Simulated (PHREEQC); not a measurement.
Dissolve 0.0019 mol FeCl3, 4e-05 mol CaCl2, 0.11 mol HCl and 7.9e-05 mol NaCl per kg of water at 20 °C. Closed to the air; pH follows from the charge balance.

Model: ion-association model, phreeqc.dat, run in PHREEQC.

Task: Give the saturation index SI = log(IAP/K) of Goethite (FeOOH), Fe(OH)3(a) (Fe(OH)3), before anything precipitates. Which could form?

Result: Goethite +0.09; Fe(OH)3(a) -5.62. Supersaturated: Goethite. (pH 1.04.)
